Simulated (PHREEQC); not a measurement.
# Alkaline etch or developer (model solution)

Consider water at 25 °C with 65 mmol/kgw NaOH, 3.9 mmol/kgw K2SiO3 and 0.59 mmol/kgw (CH3)4NCl. Closed to the air; pH follows from the charge balance.

Model: ion-association model, phreeqc.dat, run in PHREEQC.

Task: Give the saturation index SI = log(IAP/K) of Quartz (SiO2), Chalcedony (SiO2), SiO2(a) (SiO2), before anything precipitates. Which could form?

Result: Quartz -1.64; Chalcedony -2.07; SiO2(a) -2.91. All of them are undersaturated. (pH 12.72.)

(CH3)4N+ isn't in the database: it is added as a free cation with an ion size of 4 Å.
